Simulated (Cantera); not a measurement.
# TiN + Cl2 + H2 (nitride etching)

A closed system holds: 1 mol TiN, a varied amount of Cl2, 57 mol H2, at 1477 °C and 740 Pa.

These are equilibrium values from Cantera (NASA tables, ideal gas, pure condensed phases), not measurements of a reactor. Candidate condensed phases: NH4Cl, Ti, TiCl2, TiCl3, TiCl4, TiN; 17 gas species. The tables' values for TiCl2 are old estimates; treat these amounts as uncertain. TiN: taken at fixed stoichiometry. Kinetics and transport are ignored.

| n(Cl2) (mol) | x H2 | x HCl | x TiCl3 | x N2 | n TiN(s) |
|---|---|---|---|---|---|
| 2.9 | 0.904 | 0.0892 | 0.00159 | 0.00142 | 0.829 |
| 3.6 | 0.883 | 0.108 | 0.00244 | 0.00201 | 0.756 |
| 4.4 | 0.861 | 0.128 | 0.00360 | 0.00278 | 0.658 |
| 5.5 | 0.832 | 0.154 | 0.00550 | 0.00398 | 0.501 |
| 6.8 | 0.799 | 0.181 | 0.00812 | 0.00559 | 0.285 |
| 8.5 | 0.758 | 0.216 | 0.0116 | 0.00761 | 0 |
| 11 | 0.695 | 0.280 | 0.0118 | 0.00733 | 0 |
| 13 | 0.647 | 0.329 | 0.0118 | 0.00713 | 0 |
| 16 | 0.580 | 0.397 | 0.0116 | 0.00683 | 0 |
| 20 | 0.498 | 0.479 | 0.0113 | 0.00648 | 0 |
| 25 | 0.408 | 0.570 | 0.0107 | 0.00609 | 0 |
x: gas mole fraction; n: condensed amount in mol.

From 2.9 mol Cl2 to 6.8 mol Cl2 the condensed part is TiN(s). From 8.5 mol Cl2 to 25 mol Cl2 nothing is condensed. The main Ti-bearing gas is TiCl3 throughout.
